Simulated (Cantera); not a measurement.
A closed system holds: 1 mol CH3SiCl3, 0.0092 mol C3H8, a varied amount of H2, at 93.0 mbar.

These are equilibrium values from Cantera (NASA tables, ideal gas, pure condensed phases), not measurements of a reactor. Candidate condensed phases: C, C6H6, C7H8, C8H18, Si, SiC; 109 gas species. The feed counts by its element totals alone. The tables' values for SiCl3 are old estimates. The numbers say what is thermodynamically allowed, not how fast it happens.

Task: What condenses at these points (T in K, n(H2) in mol): (1650, 190); (1550, 66); (1550, 280); (2150, 310); (1350, 340); (2350, 280)?

Result: 
| T (K) | n(H2) in mol | condensed phases | Si condensed (%) |
|---|---|---|---|
| 1650 | 190 | SiC | 99.7 |
| 1550 | 66 | C + SiC | 99.6 |
| 1550 | 280 | SiC | 99.8 |
| 2150 | 310 | SiC | 76.9 |
| 1350 | 340 | SiC | 99.8 |
| 2350 | 280 | gas only | 0.0 |
